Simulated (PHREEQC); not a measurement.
Part of a PHREEQC output (ion-association model, wateq4f.dat) (species under 1e-09 mol/kgw left out):

```
Initial solution 1.

-----------------------------Solution composition------------------------------

	Elements           Molality       Moles

	Cl                1.220e-04   1.220e-04
	F                 1.400e-01   1.400e-01
	Ni                6.100e-05   6.100e-05

----------------------------Description of solution----------------------------

                                       pH  =   2.198      Charge balance
                                       pe  =   4.000
                        Activity of water  =   0.998
                 Ionic strength (mol/kgw)  =   7.096e-03
                       Mass of water (kg)  =   1.000e+00
                 Total alkalinity (eq/kg)  =  -1.400e-01
                       Temperature (°C)  =  83.00
                  Electrical balance (eq)  =   1.060e-17
 Percent error, 100*(Cat-|An|)/(Cat+|An|)  =   0.00
                               Iterations  =  10
                                  Total H  = 1.111524e+02
                                  Total O  = 5.550622e+01

----------------------------Distribution of species----------------------------

                                               Log       Log       Log    mole V
   Species          Molality    Activity  Molality  Activity     Gamma  cm³/mol

   H+              6.920e-03   6.332e-03    -2.160    -2.198    -0.039      0.00
   H2O             5.551e+01   9.976e-01     1.744    -0.001     0.000     18.58
Cl            1.220e-04
   Cl-             1.220e-04   1.102e-04    -3.914    -3.958    -0.044     (0)
   NiCl+           1.179e-08   1.067e-08    -7.928    -7.972    -0.043     (0)
F             1.400e-01
   HF              1.228e-01   1.230e-01    -0.911    -0.910     0.001     (0)
   F-              4.543e-03   4.105e-03    -2.343    -2.387    -0.044     (0)
   H2F2            3.953e-03   3.959e-03    -2.403    -2.402     0.001     (0)
   HF2-            2.373e-03   2.144e-03    -2.625    -2.669    -0.044     (0)
   NiF+            3.488e-06   3.156e-06    -5.457    -5.501    -0.043     (0)
Ni            6.100e-05
   Ni+2            5.750e-05   3.853e-05    -4.240    -4.414    -0.174     (0)
   NiF+            3.488e-06   3.156e-06    -5.457    -5.501    -0.043     (0)
   NiCl+           1.179e-08   1.067e-08    -7.928    -7.972    -0.043     (0)

------------------------------Saturation indices-------------------------------

  Phase               SI** log IAP   log K(356 K,   1 atm)

  Bunsenite        -9.61     -0.02    9.59  NiO
  H2(g)           -12.40    -15.76   -3.36  H2
  H2O(g)           -0.25     -0.00    0.25  H2O
  Ni(OH)2         -14.45     -0.02   14.43  Ni(OH)2
  O2(g)           -42.09    -45.20   -3.11  O2

**For a gas, SI = log10(fugacity). Fugacity = pressure * phi / 1 atm.
  For ideal gases, phi = 1.
```

What share of the Ni does its main species hold, and what mean charge does dissolved Ni carry?

Ni+2 holds 94 % of the Ni; over all its species the charge per Ni is 1.94.

This is a speciation only: nothing precipitates in the calculation. Complexes and solids missing from the database can't appear. wateq4f.dat counts part of the HF as a dimer, H2F2, which phreeqc.dat doesn't know; its constant is uncertain. At this temperature some constants are extrapolated from 25 °C, and those without enthalpy data are left unchanged. Rows of some solids may be left out of the saturation table. The pe isn't typed and stays at its default of 4, so the indices of metals, sulfur and redox gases mean little. Solids whose constants lack an enthalpy keep their 25 °C log K in the table.
